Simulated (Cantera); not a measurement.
# Stirred combustor or abatement burner

A perfectly stirred reactor is fed with 5.06 % C2H4, 20.0 % O2, 74.9 % N2, equivalence ratio 0.76, at 7500 Torr; it is adiabatic with a 725 K inlet, and is followed from long to short residence time, starting on the burning branch (τ in s: 0.066, 0.034, 0.018, 0.0091, 0.0047, 0.0024, 0.0012, 0.00064, 0.00033, 0.00017, 8.7e-05).

Computed with Cantera and GRI-Mech 3.0 (53 species, 325 reactions). GRI-Mech 3.0 was tuned for natural gas; its chemistry of ethylene as a main component is partial and can be far from experiment.

| τ (s) | T (K) | x C2H4 | x O2 | x H2O2 | x NO | x C2H | x H2O |
|---|---|---|---|---|---|---|---|
| 0.066 | 2404 | 1.94e-7 | 0.0449 | 3.76e-7 | 0.00730 | 1.93e-9 | 0.0983 |
| 0.034 | 2406 | 3.72e-7 | 0.0453 | 3.79e-7 | 0.00644 | 3.71e-9 | 0.0983 |
| 0.018 | 2407 | 6.91e-7 | 0.0459 | 3.83e-7 | 0.00534 | 6.88e-9 | 0.0982 |
| 0.0091 | 2408 | 1.33e-6 | 0.0466 | 3.88e-7 | 0.00403 | 1.33e-8 | 0.0981 |
| 0.0047 | 2408 | 2.49e-6 | 0.0473 | 3.94e-7 | 0.00284 | 2.47e-8 | 0.0980 |
| 0.0024 | 2406 | 4.66e-6 | 0.0479 | 4.00e-7 | 0.00188 | 4.56e-8 | 0.0978 |
| 0.0012 | 2399 | 8.66e-6 | 0.0486 | 4.09e-7 | 0.00120 | 8.27e-8 | 0.0975 |
| 0.00064 | 2388 | 1.47e-5 | 0.0493 | 4.25e-7 | 0.000798 | 1.35e-7 | 0.0970 |
| 0.00033 | 2368 | 2.47e-5 | 0.0502 | 4.58e-7 | 0.000529 | 2.15e-7 | 0.0963 |
| 0.00017 | 2339 | 4.03e-5 | 0.0515 | 5.18e-7 | 0.000354 | 3.22e-7 | 0.0952 |
| 8.7e-5 | 2298 | 6.52e-5 | 0.0533 | 6.15e-7 | 0.000234 | 4.64e-7 | 0.0937 |
x: mole fraction; the columns are a selection and need not sum to one.
